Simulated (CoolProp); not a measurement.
The fluid at 298.15 K and 0.858 MPa (liquid) is heated at constant pressure to 334.6 K. The same conditions are run with several fluids, on thermodynamics alone (safety and materials aside).

Model: reference Helmholtz-energy equation of state of each fluid (sulfur dioxide: Gao 2016; R365MFC: Lemmon 2016; n-pentane: Thol 2019; the fluoroketone C6F12O (FK-5-1-12): McLinden 2015; isopentane: Lemmon 2006), in CoolProp.

```
fluid                                heat (kJ/kg)  final phase  final density (kg/m³)
-----------------------------------  ------------  -----------  ---------------------
sulfur dioxide                                [?]          gas                    [?]
R365MFC                                      51.5       liquid                   1180
n-pentane                                     [?]       liquid                    584
the fluoroketone C6F12O (FK-5-1-12)          40.6       liquid                    [?]
isopentane                                    [?]       liquid                    [?]
```

Some entries are withheld; supply them.


- sulfur dioxide, heat (kJ/kg): 373
- sulfur dioxide, final density (kg/m³): 22.0
- n-pentane, heat (kJ/kg): 87.5
- the fluoroketone C6F12O (FK-5-1-12), final density (kg/m³): 1490
- isopentane, heat (kJ/kg): 86.4
- isopentane, final density (kg/m³): 577
